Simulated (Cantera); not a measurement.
Si + H₂O + H₂ (thermal oxidation and active oxidation of silicon)

Feed: 1 mol Si, a varied amount of H₂O, 7.9 mol H₂, at 0.0133 bar.

Cantera equilibrium calculation (NASA polynomials, part measured and part estimated; ideal gas, pure solids and liquids). Candidate condensed phases: H₂O, Si, SiO₂; 18 gas species. Mutual solubility and eutectic melting of coexisting phases are not modelled. The tables hold silica as quartz up to 1696 K and as liquid above; real silica turns to tridymite and cristobalite and melts near 1996 K. Equilibrium is a limit: real reactors are often held back by kinetics, nucleation or transport.

Stable condensed phases:

```
T in °C \ n(H₂O) in mol
         0.054  0.08  0.12  0.18  0.26  0.39  0.58  0.86   1.3   1.9   2.8   4.2
   1400      A     A     A     A     A     A     A     A     B     B     B     B
   1350      A     A     A     A     A     A     A     A     B     B     B     B
   1300      A     A     A     A     A     A     A     A     B     B     B     B
   1250      A     A     A     A     A     A     C     C     C     B     B     B
   1200      A     A     A     A     C     C     C     C     C     B     B     B
   1150      A     C     C     C     C     C     C     C     C     C     B     B
   1100      C     C     C     C     C     C     C     C     C     C     B     B
   1050      C     C     C     C     C     C     C     C     C     C     B     B
   1000      C     C     C     C     C     C     C     C     C     C     B     B
    950      C     C     C     C     C     C     C     C     C     C     B     B
    900      C     C     C     C     C     C     C     C     C     C     B     B
```

A: Si; B: SiO₂; C: Si + SiO₂.
